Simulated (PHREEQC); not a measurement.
Part of a PHREEQC output (ion-association model, wateq4f.dat) (species under 1e-09 mol/kgw left out):

```
Initial solution 1.

-----------------------------Solution composition------------------------------

	Elements           Molality       Moles

	C(4)              1.300e-03   1.300e-03
	Cl                5.600e-04   5.600e-04
	K                 2.160e-03   2.160e-03
	Na                1.300e-03   1.300e-03
	P                 8.000e-04   8.000e-04

----------------------------Description of solution----------------------------

                                       pH  =   8.476      Charge balance
                                       pe  =   4.000
                        Activity of water  =   1.000
                 Ionic strength (mol/kgw)  =   4.248e-03
                       Mass of water (kg)  =   1.000e+00
                 Total alkalinity (eq/kg)  =   2.100e-03
                       Total CO2 (mol/kg)  =   1.300e-03
                       Temperature (°C)  =  40.00
                  Electrical balance (eq)  =  -5.679e-16
 Percent error, 100*(Cat-|An|)/(Cat+|An|)  =  -0.00
                               Iterations  =   7
                                  Total H  = 1.110145e+02
                                  Total O  = 5.551332e+01

----------------------------Distribution of species----------------------------

                                               Log       Log       Log    mole V
   Species          Molality    Activity  Molality  Activity     Gamma  cm³/mol

   OH-             9.222e-06   8.572e-06    -5.035    -5.067    -0.032     (0)
   H+              3.568e-09   3.340e-09    -8.448    -8.476    -0.029      0.00
   H2O             5.551e+01   9.999e-01     1.744    -0.000     0.000     18.16
C(4)          1.300e-03
   HCO3-           1.262e-03   1.176e-03    -2.899    -2.929    -0.031     (0)
   CO3-2           2.802e-05   2.114e-05    -4.553    -4.675    -0.122     (0)
   CO2             7.787e-06   7.795e-06    -5.109    -5.108     0.000     (0)
   NaCO3-          1.048e-06   9.764e-07    -5.980    -6.010    -0.031     (0)
   NaHCO3          7.978e-07   7.985e-07    -6.098    -6.098     0.000     (0)
Cl            5.600e-04
   Cl-             5.600e-04   5.206e-04    -3.252    -3.284    -0.032     (0)
K             2.160e-03
   K+              2.158e-03   2.006e-03    -2.666    -2.698    -0.032     (0)
   KHPO4-          2.417e-06   2.253e-06    -5.617    -5.647    -0.031     (0)
Na            1.300e-03
   Na+             1.297e-03   1.207e-03    -2.887    -2.918    -0.031     (0)
   NaHPO4-         1.455e-06   1.356e-06    -5.837    -5.868    -0.031     (0)
   NaCO3-          1.048e-06   9.764e-07    -5.980    -6.010    -0.031     (0)
   NaHCO3          7.978e-07   7.985e-07    -6.098    -6.098     0.000     (0)
P             8.000e-04
   HPO4-2          7.652e-04   5.760e-04    -3.116    -3.240    -0.123     (0)
   H2PO4-          3.070e-05   2.861e-05    -4.513    -4.544    -0.031     (0)
   KHPO4-          2.417e-06   2.253e-06    -5.617    -5.647    -0.031     (0)
   NaHPO4-         1.455e-06   1.356e-06    -5.837    -5.868    -0.031     (0)
   PO4-3           1.959e-07   1.034e-07    -6.708    -6.985    -0.278     (0)

------------------------------Saturation indices-------------------------------

  Phase               SI** log IAP   log K(313 K,   1 atm)

  CO2(g)           -3.48     -5.11   -1.62  CO2
  H2(g)           -24.95    -28.16   -3.21  H2
  H2O(g)           -1.14     -0.00    1.14  H2O
  Halite           -7.82     -6.20    1.61  NaCl
  Nahcolite        -5.43     -5.85   -0.42  NaHCO3
  Natron           -9.75    -10.51   -0.76  Na2CO3:10H2O
  O2(g)           -28.46    -31.44   -2.98  O2
  Thermonatrite   -10.54    -10.51    0.03  Na2CO3:H2O
  Trona           -14.93    -16.36   -1.43  NaHCO3:Na2CO3:2H2O

**For a gas, SI = log10(fugacity). Fugacity = pressure * phi / 1 atm.
  For ideal gases, phi = 1.
```

What share of the C does its main species hold, and what mean charge does dissolved C carry?

HCO3- holds 97 % of the C; over all its species the charge per C is -1.01.

This is a speciation only: nothing precipitates in the calculation. H3PO4, which wateq4f.dat lacks, is added to it with the constant of phreeqc.dat. At this temperature some constants are extrapolated from 25 °C, and those without enthalpy data are left unchanged. Rows of some solids may be left out of the saturation table. The pe isn't typed and stays at its default of 4, so the indices of metals, sulfur and redox gases mean little. Solids whose constants lack an enthalpy keep their 25 °C log K in the table.
